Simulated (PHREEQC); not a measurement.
## Reverse-osmosis reject: speciation

A made-up water analysis in mg/kgw, 25 °C, pH 8.62:

```tsv
constituent	mg/kgw
Na	1160
K	28.2
Ca	98.1
Mg	682
Cl	2950
S(6) as SO4	1200
Alkalinity as HCO3	106
Sr	1.12
```

Valence states are taken as typed.

Computed with PHREEQC (Pitzer model, pitzer.dat).

Question: Give the saturation index SI = log(IAP/K) of Gypsum (CaSO4:2H2O), Brucite (Mg(OH)2), Glauberite (Na2Ca(SO4)2), Magnesite (MgCO3), Nahcolite (NaHCO3), Mirabilite (Na2SO4:10H2O), Halite (NaCl), before anything precipitates. Which could form?

Answer: Gypsum -1.10; Brucite -1.91; Glauberite -5.74; Magnesite +1.06; Nahcolite -4.03; Mirabilite -4.16; Halite -4.21. Supersaturated: Magnesite. (pH 8.62.)
